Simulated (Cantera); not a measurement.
Input (Python, Cantera):

```python
import numpy as np
import cantera as ct

gas = ct.Solution("gri30.yaml")
gas.TPX = 1500, 130000, {'C2H4': 1, 'O2': 4.76, 'N2': 27.6}
reactor = ct.IdealGasReactor(gas, energy="on", clone=False)
net = ct.ReactorNet([reactor])
net.rtol, net.atol = 1e-08, 1e-16
show = ['C2H4', 'O2', 'CH2CO', 'C2H2', 'OH', 'CO2']
times = np.geomspace(5e-06, 3, 11)

steps = ct.SolutionArray(gas, extra=["t"])
rows = []
print(f"{'t/s':>10s}{'T/K':>9s}{'P/Pa':>11s}" + "".join(f"{s:>11s}" for s in show))
for t in times:
    while net.time < t:
        t_next = net.step()
        steps.append(gas.state, t=t_next)
    rows.append([np.interp(t, steps.t, y) for y in (steps.T, steps.P, *steps(*show).X.T)])
    print(f"{t:10.3e}{rows[-1][0]:9.1f}{rows[-1][1]:11.4g}" + "".join(f"{x:11.3e}" for x in rows[-1][2:]))
rate = np.gradient(steps.T, steps.t)
print("integrator steps:", len(steps.t))
if steps.T.max() > steps.T[0] + 200:
    print(f"time of steepest temperature rise: {steps.t[rate.argmax()]:.4e} s")
gas.TPX = 1500, 130000, {'C2H4': 1, 'O2': 4.76, 'N2': 27.6}
gas.equilibrate("UV")
print(f"equilibrium (UV): T = {gas.T:.1f} K  " + "  ".join(f"{s} {gas[s].X[0]:.3e}" for s in show))
```

Output:

```
       t/s      T/K       P/Pa       C2H4         O2      CH2CO       C2H2         OH        CO2
 5.000e-06   1500.0    1.3e+05  2.997e-02  1.427e-01  1.966e-08  1.701e-06  5.796e-09  1.750e-12
 1.891e-05   1500.0    1.3e+05  2.994e-02  1.426e-01  1.204e-05  8.368e-06  2.780e-06  9.121e-09
 7.155e-05   2318.3  2.069e+05  1.571e-25  5.653e-02  7.893e-19  4.747e-21  1.208e-02  3.592e-02
 2.707e-04   2596.1  2.278e+05  9.400e-27  5.391e-02  2.028e-19  4.758e-21  9.336e-03  4.790e-02
 1.024e-03   2618.7  2.294e+05  6.133e-27  5.219e-02  1.423e-19  3.831e-21  8.627e-03  4.961e-02
 3.873e-03   2607.6  2.283e+05  5.569e-27  4.932e-02  1.295e-19  3.398e-21  8.263e-03  4.983e-02
 1.465e-02   2601.1  2.277e+05  5.257e-27  4.766e-02  1.224e-19  3.162e-21  8.054e-03  4.996e-02
 5.542e-02   2601.0  2.277e+05  5.250e-27  4.762e-02  1.222e-19  3.156e-21  8.049e-03  4.996e-02
 2.096e-01   2601.0  2.277e+05  5.250e-27  4.762e-02  1.222e-19  3.156e-21  8.049e-03  4.996e-02
 7.931e-01   2601.0  2.277e+05  5.250e-27  4.762e-02  1.222e-19  3.156e-21  8.049e-03  4.996e-02
 3.000e+00   2601.0  2.277e+05  5.250e-27  4.762e-02  1.222e-19  3.156e-21  8.049e-03  4.996e-02
integrator steps: 1632
time of steepest temperature rise: 3.8031e-05 s
equilibrium (UV): T = 2601.0 K  C2H4 6.327e-27  O2 4.762e-02  CH2CO 1.484e-19  C2H2 3.493e-21  OH 8.049e-03  CO2 4.996e-02
```

Model: GRI-Mech 3.0 (53 species, 325 reactions), integrated in Cantera. GRI-Mech 3.0 was tuned for natural gas; its chemistry of ethylene as a main component is partial and can be far from experiment.
